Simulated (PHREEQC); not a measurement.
Dissolve 57 mmol/kgw NH4HS and 22 mmol/kgw NaAsO2 at 20 °C. Closed to the air; pH follows from the charge balance.

The numbers come from PHREEQC with the ion-association model, wateq4f.dat.

```csv
quantity,before,after
pH,10.00,9.29
ionic strength (mol/kgw),0.0351,0.0459
NH4+ (mol/kgw),0.0131,0.0349
HS- (mol/kgw),0.0130,0.0348
```

Problem. What was changed between the two runs?
A. NaAsO2 from 0.022 to 0.011 mol/kgw
B. temperature from 20 to 30 °C
C. diluted 2-fold with water
D. NaAsO2 from 0.022 to 0.0198 mol/kgw
E. NaAsO2 from 0.022 to 0.0242 mol/kgw

Solution. A, NaAsO2 from 0.022 to 0.011 mol/kgw

Precipitation was switched off in this run.
